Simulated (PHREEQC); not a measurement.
Predominance of As at 25 °C: total As 1e-08 mol/kgw, in an inert sodium salt; pH is set by adding NaOH or an inert acid, and the ionic strength runs from 0.0010 to 0.14 mol/kgw over the map. No CO2 enters from the air. The second axis is pe, inside the stability field of water, with full redox equilibrium. Solids allowed: Arsenolite, As_native. Others were left out.  Each point names the form that holds most of the As.

The numbers come from PHREEQC with the ion-association model, wateq4f.dat.

At pe = -4, how does the predominant form change with pH (grid from 5 to 13, step 1)?

As_native (solid) at pH 5; H3AsO3 (aq) at pH 6 to 9; HAsO4-2 at pH 10 to 11; AsO4-3 at pH 12 to 13.

At pe = 15.5, how does the predominant form change with pH (grid from 1 to 4, step 1)?

H3AsO4 (aq) at pH 1 to 2; H2AsO4- at pH 3 to 4.

Phases and species missing from the database can't appear, and slow reactions may keep a real system off this map.
